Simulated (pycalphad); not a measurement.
CALPHAD calculation (pycalphad, COST 507 light-alloy database (1999)), 1 atm. These are 1990s assessments: newer ones move some temperatures and phases. Phase fractions are per mole of atoms.

Problem. Give the equilibrium state of Hf-6.441B (wt.%) at 2900 K.

Solution. B2M, fraction 0.577, with 10.8 B wt.%; liquid, fraction 0.423, with 3.1 B wt.%.

Problem. Give the equilibrium state of Hf-6.441B (wt.%) at 2100 K.

Solution. 
```
T = 2100.00 K, P = 101325 Pa, N = 1 mol of atoms
G = -184128 J/mol, H = -34042 J/mol, S = 71.47 J/(mol K)  (SER reference)
chemical potentials (J/mol): Hf -163062, B -202660
phase             fraction      x(Hf)       x(B)
BM                  0.8080     0.5000     0.5000
B2M                 0.1920     0.3333     0.6667
```

Database names, with the compositions (at.%) that they take in these runs: B2M: B 67 Hf 33; BM: Hf 50 B 50.
